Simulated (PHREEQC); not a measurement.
Part of a PHREEQC output (ion-association model, phreeqc.dat) (species under 1e-09 mol/kgw left out):

```
Initial solution 1.

-----------------------------Solution composition------------------------------

	Elements           Molality       Moles

	F                 1.724e-01   1.724e-01
	N(-3)             3.400e-03   3.400e-03
	S(6)              1.100e-02   1.100e-02
	Si                1.700e-03   1.700e-03
	Tma               2.200e-03   2.200e-03

----------------------------Description of solution----------------------------

                                       pH  =   1.695      Charge balance
                                       pe  =   4.000
    Specific Conductance (µS/cm,  25°C)  = 8609
                        Density (g/cm³)  =   0.99944
                               Volume (L)  =   1.00535
                        Activity of water  =   0.997
                 Ionic strength (mol/kgw)  =   3.546e-02
                       Mass of water (kg)  =   1.000e+00
                 Total alkalinity (eq/kg)  =  -1.888e-01
                       Temperature (°C)  =  25.00
                  Electrical balance (eq)  =   6.939e-18
 Percent error, 100*(Cat-|An|)/(Cat+|An|)  =   0.00
                               Iterations  =  14
                                  Total H  = 1.112080e+02
                                  Total O  = 5.555022e+01

----------------------------Distribution of species----------------------------

                                               Log       Log       Log    mole V
   Species          Molality    Activity  Molality  Activity     Gamma  cm³/mol

   H+              2.328e-02   2.019e-02    -1.633    -1.695    -0.062      0.00
   H2O             5.551e+01   9.966e-01     1.744    -0.001     0.000     18.07
F             1.724e-01
   HF              1.494e-01   1.506e-01    -0.826    -0.822     0.004     12.50
   F-              5.965e-03   4.973e-03    -2.224    -2.303    -0.079     -1.17
   HF2-            3.419e-03   2.874e-03    -2.466    -2.541    -0.075     22.21
   SiF6-2          1.700e-03   8.650e-04    -2.770    -3.063    -0.293     43.16
N(-3)         3.400e-03
   NH4+            3.295e-03   2.720e-03    -2.482    -2.565    -0.083     18.09
   NH4SO4-         1.054e-04   8.864e-05    -3.977    -4.052    -0.075     37.84
S(6)          1.100e-02
   HSO4-           5.908e-03   4.966e-03    -2.229    -2.304    -0.075     40.42
   SO4-2           4.987e-03   2.529e-03    -2.302    -2.597    -0.295     15.10
   NH4SO4-         1.054e-04   8.864e-05    -3.977    -4.052    -0.075     37.84
Si            1.700e-03
   SiF6-2          1.700e-03   8.650e-04    -2.770    -3.063    -0.293     43.16
Tma           2.200e-03
   Tma+            2.200e-03   1.843e-03    -2.658    -2.735    -0.077     (0)

------------------------------Saturation indices-------------------------------

  Phase               SI** log IAP   log K(298 K,   1 atm)

  Chalcedony       -9.10    -12.65   -3.55  SiO2
  H2(g)           -11.44    -14.54   -3.10  H2
  H2O(g)           -1.50     -0.00    1.50  H2O
  NH3(g)          -11.91    -10.11    1.80  NH3
  O2(g)           -60.41    -63.30   -2.89  O2
  Quartz           -8.67    -12.65   -3.98  SiO2
  SiO2(a)          -9.93    -12.65   -2.71  SiO2

**For a gas, SI = log10(fugacity). Fugacity = pressure * phi / 1 atm.
  For ideal gases, phi = 1.
```

Problem. What share of the S does its main species hold, and what mean charge does dissolved S carry?

Solution. HSO4- holds 54 % of the S; over all its species the charge per S is -1.45.

This is a speciation only: nothing precipitates in the calculation. Species that the database lacks are ignored. (CH3)4N+ isn't in the database: it is added as a free cation with an ion size of 4 Å. SiF6-2 is the database's only silicon fluoride. Rows of some solids may be left out of the saturation table. The pe isn't typed and stays at its default of 4, so the indices of metals, sulfur and redox gases mean little. The printed conductance leaves out ions that have no diffusion coefficient in the database.
